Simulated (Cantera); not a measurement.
Mixture: 6.04 % C₂H₄, 19.7 % O₂, 74.3 % N₂, equivalence ratio 0.92, at 13500 Torr, adiabatic and at constant volume. Ignition delay is the time to a rise of 400 K.

Computed with Cantera and GRI-Mech 3.0 (53 species, 325 reactions). GRI-Mech 3.0 was tuned for natural gas; its chemistry of ethylene as a main component is partial and can be far from experiment. The pressure lies above the range GRI-Mech 3.0 was tuned for (to about 10 atm).

### Question
Predict: delay at 1250 K; delay at 1350 K; delay at 1450 K; delay at 1550 K; delay at 1650 K; apparent activation energy between 1600 and 1700 K.

### Answer
| Item | Value |
|---|---|
| delay at 1250 K | 0.346 ms |
| delay at 1350 K | 45.1 µs |
| delay at 1450 K | 8.29 µs |
| delay at 1550 K | 2.90 µs |
| delay at 1650 K | 1.55 µs |
| apparent activation energy between 1600 and 1700 K | 120 kJ/mol |
